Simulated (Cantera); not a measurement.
A closed system holds: 1 mol Si, 1.4 mol HBr, at 21.0 Pa.

Method: chemical equilibrium by Gibbs-energy minimisation in Cantera with the NASA 1993 tables (ideal gas, pure condensed phases). Candidate condensed phases: Br₂, Si; 19 gas species. The tables' values for SiBr₃ are old estimates; treat these amounts as uncertain. The numbers say what is thermodynamically allowed, not how fast it happens.

x: gas mole fraction; n: condensed amount in mol.

```json
[
 {"T (°C)": "600", "x H₂": "0.621", "x SiBr₂": "0.00481", "x SiBr₄": "0.305", "x HBr": "0.0635", "x SiBr₃": "0.00140", "n Si(s)": "0.663"},
 {"T (°C)": "650", "x H₂": "0.594", "x SiBr₂": "0.0144", "x SiBr₄": "0.286", "x HBr": "0.0991", "x SiBr₃": "0.00296", "n Si(s)": "0.667"},
 {"T (°C)": "700", "x H₂": "0.557", "x SiBr₂": "0.0371", "x SiBr₄": "0.254", "x HBr": "0.143", "x SiBr₃": "0.00556", "n Si(s)": "0.667"},
 {"T (°C)": "750", "x H₂": "___", "x SiBr₂": "___", "x SiBr₄": "___", "x HBr": "___", "x SiBr₃": "0.00905", "n Si(s)": "0.654"},
 {"T (°C)": "800", "x H₂": "___", "x SiBr₂": "___", "x SiBr₄": "___", "x HBr": "___", "x SiBr₃": "0.0122", "n Si(s)": "0.623"},
 {"T (°C)": "850", "x H₂": "0.410", "x SiBr₂": "0.239", "x SiBr₄": "0.0750", "x HBr": "0.262", "x SiBr₃": "0.0130", "n Si(s)": "0.576"},
 {"T (°C)": "900", "x H₂": "0.382", "x SiBr₂": "0.302", "x SiBr₄": "0.0310", "x HBr": "0.271", "x SiBr₃": "0.0109", "n Si(s)": "0.534"},
 {"T (°C)": "950", "x H₂": "0.372", "x SiBr₂": "0.336", "x SiBr₄": "0.0110", "x HBr": "0.270", "x SiBr₃": "0.00783", "n Si(s)": "0.510"}
]
```

Q: Fill in the missing entries.

A: 
- 800, x H₂: 0.456
- 800, x SiBr₂: 0.155
- 800, x SiBr₄: 0.140
- 800, x HBr: 0.234
- 750, x H₂: 0.509
- 750, x SiBr₂: 0.0826
- 750, x SiBr₄: 0.205
- 750, x HBr: 0.192
